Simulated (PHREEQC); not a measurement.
PHREEQC input (ion-association model, phreeqc.dat):

```
SOLUTION 1
  temp 25
  units mmol/kgw
  pH 7 charge
  Si 7.1
  F 42.6
  N(-3) 14.2
END
```

Output (species under 1e-12 mol/kgw left out):

```
Initial solution 1.

-----------------------------Solution composition------------------------------

	Elements           Molality       Moles

	F                 4.260e-02   4.260e-02
	N(-3)             1.420e-02   1.420e-02
	Si                7.100e-03   7.100e-03

----------------------------Description of solution----------------------------

                                       pH  =   3.180      Charge balance
                                       pe  =   4.000
    Specific Conductance (µS/cm,  25°C)  = 1289
                        Density (g/cm³)  =   0.99776
                               Volume (L)  =   1.00355
                        Activity of water  =   1.000
                 Ionic strength (mol/kgw)  =   2.144e-02
                       Mass of water (kg)  =   1.000e+00
                 Total alkalinity (eq/kg)  =  -2.840e-02
                       Temperature (°C)  =  25.00
                  Electrical balance (eq)  =   6.929e-12
 Percent error, 100*(Cat-|An|)/(Cat+|An|)  =   0.00
                               Iterations  =  10
                                  Total H  = 1.110740e+02
                                  Total O  = 5.550862e+01

----------------------------Distribution of species----------------------------

                                               Log       Log       Log    mole V
   Species          Molality    Activity  Molality  Activity     Gamma  cm³/mol

   H+              7.444e-04   6.602e-04    -3.128    -3.180    -0.052      0.00
   OH-             1.775e-11   1.532e-11   -10.751   -10.815    -0.064     -3.98
   H2O             5.551e+01   9.996e-01     1.744    -0.000     0.000     18.07
F             4.260e-02
   SiF6-2          6.500e-03   3.733e-03    -2.187    -2.428    -0.241     43.00
   F-              1.932e-03   1.668e-03    -2.714    -2.778    -0.064     -1.21
   HF              1.643e-03   1.651e-03    -2.784    -2.782     0.002     12.50
   HF2-            1.218e-05   1.056e-05    -4.914    -4.976    -0.062     22.17
N(-3)         1.420e-02
   NH4+            1.420e-02   1.218e-02    -1.848    -1.914    -0.067     18.06
   NH3             1.046e-08   1.051e-08    -7.980    -7.978     0.002     24.42
Si            7.100e-03
   SiF6-2          6.500e-03   3.733e-03    -2.187    -2.428    -0.241     43.00
   H4SiO4          5.999e-04   6.028e-04    -3.222    -3.220     0.002     52.08
   H3SiO4-         1.555e-10   1.346e-10    -9.808    -9.871    -0.063     28.08

------------------------------Saturation indices-------------------------------

  Phase               SI** log IAP   log K(298 K,   1 atm)

  Chalcedony        0.33     -3.22   -3.55  SiO2
  H2(g)           -14.41    -17.51   -3.10  H2
  H2O(g)           -1.50     -0.00    1.50  H2O
  NH3(g)           -9.77     -7.98    1.80  NH3
  O2(g)           -54.47    -57.36   -2.89  O2
  Quartz            0.76     -3.22   -3.98  SiO2
  SiO2(a)          -0.51     -3.22   -2.71  SiO2

**For a gas, SI = log10(fugacity). Fugacity = pressure * phi / 1 atm.
  For ideal gases, phi = 1.
```

Precipitation was switched off in this run. Examples of supersaturated solids here: Quartz (slow to form), Chalcedony (slow to form). Others may be too. Species that the database lacks are ignored. SiF6-2 is the database's only silicon fluoride. Rows of some solids may be left out of the saturation table. The pe isn't typed and stays at its default of 4, so the indices of metals, sulfur and redox gases mean little. The printed conductance leaves out ions that have no diffusion coefficient in the database.
